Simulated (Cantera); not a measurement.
Feed: 1 mol SiF4, 0.4 mol C2H2, a varied amount of H2, at 10.0 mbar.

These are equilibrium values from Cantera (NASA tables, ideal gas, pure condensed phases), not measurements of a reactor. Candidate condensed phases: C, C6H6, C7H8, C8H18, Si, SiC; 113 gas species. The tables' values for SiF2, SiF3 are old estimates. Rates play no part.

### Question
What condenses at these points (T in K, n(H2) in mol): (1373, 1600); (2273, 460); (1373, 11); (1173, 250); (1273, 37); (1973, 460); (973, 5.7)?

### Answer
```csv
T (K),n(H2) in mol,condensed phases,Si condensed (%)
1373,1600,SiC,71.8
2273,460,gas only,0.0
1373,11,C + SiC,1.0
1173,250,C + SiC,4.3
1273,37,C + SiC,1.9
1973,460,SiC,60.9
973,5.7,C,0.0
```
